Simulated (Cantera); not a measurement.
Cantera run:

```python
import numpy as np
import cantera as ct

gas_names = [...]  # 136 gases of nasa_gas.yaml made of C, H, N, O
cond_names = """
    C(gr) C6H6(L) C7H8(L) C8H18(L),n-octa H2O(s) H2O(L)
""".split()


# ... load() reads the species with a 1 bar reference pressure and builds the phases ...
atoms = {
    'C2H4': {'C': 2, 'H': 4},
    'O2': {'O': 2},
    'N2': {'N': 2},
}
top_T = {'C(gr)': 4500}  # K; cautious upper limits of use, not melting points


# ... equilibrate(T, P, feed) seeds the gas with the atoms and calls Mixture.equilibrate('TP', solver="vcs", rtol=1e-11, max_steps=5000) ...
results = []
feed = {'C2H4': 1, 'O2': 0.0093, 'N2': 16}  # mol
P = 101325  # Pa
for T in [2273, 2348, 2423, 2498, 2573, 2648, 2723, 2798, 2873]:
    mix = equilibrate(T, P, feed)
    results.append((T, P, feed, dict(zip(mix.species_names, mix.species_moles))))

top = {s: max(r[3][s] / sum(r[3][g] for g in gas_names) for r in results) for s in gas_names}
cols = sorted((s for s in top if top[s] > 0.001), key=lambda s: -top[s])[:6]
seen = [c for c in cond_names if any(r[3].get(c, 0) > 1e-12 for r in results)]
print("log10 of partial pressures in bar; condensed amounts in mol")
print(f"{'T/K':>10s}" + "".join(f"{s[:9]:>10s}" for s in cols + seen))
for T, P, feed, n in results:
    ng = sum(n[g] for g in gas_names)
    print(f"{T:10.4g}" + "".join(f"{np.log10(max(n[s] / ng * P / 1e5, 1e-99)):10.3f}" for s in cols)
          + "".join(f"{n.get(c, 0):10.4g}" for c in seen))
```

Result:

```
log10 of partial pressures in bar; condensed amounts in mol
       T/K        N2        H2       HCN         H       HNC C2H2,acet     C(gr)
      2273    -0.050    -0.982    -1.937    -2.567    -2.994    -3.405     1.743
      2348    -0.051    -0.992    -1.847    -2.404    -2.859    -3.254     1.682
      2423    -0.052    -1.004    -1.764    -2.253    -2.735    -3.115     1.611
      2498    -0.053    -1.019    -1.688    -2.113    -2.621    -2.989     1.531
      2573    -0.055    -1.037    -1.619    -1.983    -2.515    -2.873     1.441
      2648    -0.057    -1.059    -1.556    -1.862    -2.418    -2.770     1.341
      2723    -0.059    -1.085    -1.500    -1.751    -2.329    -2.677     1.232
      2798    -0.062    -1.115    -1.450    -1.648    -2.249    -2.595     1.114
      2873    -0.064    -1.150    -1.406    -1.554    -2.176    -2.524     0.986
```

These are equilibrium values from Cantera (NASA tables, ideal gas, pure condensed phases), not measurements of a reactor.
